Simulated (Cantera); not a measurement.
An adiabatic, constant-volume homogeneous reactor starts with 4.79 % C2H4, 20.0 % O2, 75.2 % N2, equivalence ratio 0.72, at 1025 K and 750 Torr.

Cantera simulation using GRI-Mech 3.0 (53 species, 325 reactions); the numbers are that mechanism's predictions, not measurements. GRI-Mech 3.0 was tuned for natural gas; its chemistry of ethylene as a main component is partial and can be far from experiment.

Predict: time of steepest temperature rise; temperature at 0.400 s; equilibrium temperature; x(O2) at 0.400 s.


```
Item                                                              Result
---------------------------------  -------------------------------------
time of steepest temperature rise                                76.4 ms
temperature at 0.400 s                                            2702 K
equilibrium temperature                                           2702 K
x(O2) at 0.400 s                   0.0533 (gas-phase equilibrium 0.0533)
```
